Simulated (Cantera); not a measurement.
Source: NASA polynomial tables (part measured, part estimated), evaluated in Cantera. Values are per mole of reaction as written; species without (g) are pure solids or liquids, kept so even where they would boil at 1 bar. TiO: taken at fixed stoichiometry.

2 Ti₂O₃ ⇌ TiO(g) + Ti₃O₅

```
T (K)    ΔH° (kJ)   ΔS° (J/K)    ΔG° (kJ)     log10 K
-----  ----------  ----------  ----------  ----------
400    (withheld)  (withheld)  (withheld)  (withheld)
450         634.6       202.1       543.6      -63.10
500         643.2       221.7       532.3      -55.61
550         641.0       217.7       521.3      -49.51
600         638.7       213.7       510.6      -44.45
650         636.3       209.8       500.0      -40.18
700    (withheld)  (withheld)  (withheld)  (withheld)
750         631.4       202.7       479.3      -33.38
```

Problem. Fill in the missing entries.

Solution. 
- 400, ΔH° (kJ): 636.1
- 400, ΔS° (J/K): 205.6
- 400, ΔG° (kJ): 553.8
- 400, log10 K: -72.32
- 700, ΔH° (kJ): 633.9
- 700, ΔS° (J/K): 206.2
- 700, ΔG° (kJ): 489.6
- 700, log10 K: -36.53
